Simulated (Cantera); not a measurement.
A perfectly stirred reactor is fed with C2H6 : O2 : N2 = 0.0057 : 0.0057 : 1 (molar parts), at 3.50 bar; it is held at 1225 K, and followed from long to short residence time.

Cantera simulation using GRI-Mech 3.0 (53 species, 325 reactions); the numbers are that mechanism's predictions, not measurements.

What does this change do: temperature 1225 to 1100 K?


```json
[
 {"quantity": "x(C2H6) at τ = 0.680 s", "before": "9.03e-5", "after": "0.000307"},
 {"quantity": "x(O2) at τ = 0.680 s", "before": "0.000331", "after": "0.000556"},
 {"quantity": "x(HCN) at τ = 0.680 s", "before": "9.33e-9", "after": "3.04e-10"},
 {"quantity": "x(C2H) at τ = 0.680 s", "before": "2.66e-11", "after": "1.32e-12"},
 {"quantity": "x(CO2) at τ = 0.680 s", "before": "0.000602", "after": "0.000589"},
 {"quantity": "x(C2H6) at τ = 41.0 ms", "before": "0.000419", "after": "0.00126"},
 {"quantity": "x(O2) at τ = 41.0 ms", "before": "0.00128", "after": "0.00221"},
 {"quantity": "x(HCN) at τ = 41.0 ms", "before": "8.30e-9", "after": "1.02e-10"},
 {"quantity": "x(C2H) at τ = 41.0 ms", "before": "9.32e-11", "after": "5.23e-12"},
 {"quantity": "x(CO2) at τ = 41.0 ms", "before": "0.000320", "after": "0.000206"}
]
```

What does this change do: pressure from 3.50 bar to 0.510 bar?


```
quantity                  before     after
----------------------  --------  --------
x(C2H6) at τ = 0.680 s   9.03e-5   9.39e-5
x(O2) at τ = 0.680 s    0.000331  0.000576
x(HCN) at τ = 0.680 s    9.33e-9   1.29e-7
x(C2H) at τ = 0.680 s   2.66e-11  3.01e-10
x(CO2) at τ = 0.680 s   0.000602  0.000466
x(C2H6) at τ = 41.0 ms  0.000419  0.000651
x(O2) at τ = 41.0 ms     0.00128   0.00235
x(HCN) at τ = 41.0 ms    8.30e-9   3.41e-8
x(C2H) at τ = 41.0 ms   9.32e-11  5.82e-10
x(CO2) at τ = 41.0 ms   0.000320  0.000198
```
